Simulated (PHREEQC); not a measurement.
**Metal-bearing waste water (model solution)**

A solution holds 20 mmol/kgw FeCl3, 12 mmol/kgw MgSO4, 0.25 mmol/kgw NaH2PO4 and 54 mmol/kgw NaCl, at 20 °C. Closed to the air; pH follows from the charge balance.

Computed with PHREEQC (ion-association model, wateq4f.dat).

Problem. Give the saturation index SI = log(IAP/K) of Jarosite-Na (NaFe3(SO4)2(OH)6), Halite (NaCl), Mirabilite (Na2SO4:10H2O), Fe(OH)3(a) (Fe(OH)3), Epsomite (MgSO4:7H2O), Goethite (FeOOH), Hematite (Fe2O3), before anything precipitates. Which could form?

Solution. Jarosite-Na +2.10; Halite -4.05; Mirabilite -4.44; Fe(OH)3(a) -0.92; Epsomite -3.22; Goethite +4.79; Hematite +11.56. Supersaturated: Jarosite-Na, Goethite, Hematite. (pH 2.42.)

H3PO4, which wateq4f.dat lacks, is added to it with the constant of phreeqc.dat.

A positive SI says that a solid can form, not how fast.
